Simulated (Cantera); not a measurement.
Mixture: C2H4 : O2 : N2 = 1 : 1.5 : 5.64 (molar parts), equivalence ratio 2.0, at 25500 Torr, adiabatic and at constant volume. Ignition delay is the time to a rise of 400 K.

Cantera simulation using GRI-Mech 3.0 (53 species, 325 reactions); the numbers are that mechanism's predictions, not measurements. GRI-Mech 3.0 was tuned for natural gas; its chemistry of ethylene as a main component is partial and can be far from experiment. The pressure lies above the range GRI-Mech 3.0 was tuned for (to about 10 atm).

### Question
Predict: delay at 1223 K; delay at 1373 K; delay at 1523 K; delay at 1673 K; delay at 1823 K; apparent activation energy between 1673 and 1823 K.

### Answer
```json
{
 "delay at 1223 K": "0.514 ms",
 "delay at 1373 K": "27.3 µs",
 "delay at 1523 K": "2.74 µs",
 "delay at 1673 K": "0.765 µs",
 "delay at 1823 K": "0.385 µs",
 "apparent activation energy between 1673 and 1823 K": "120 kJ/mol"
}
```
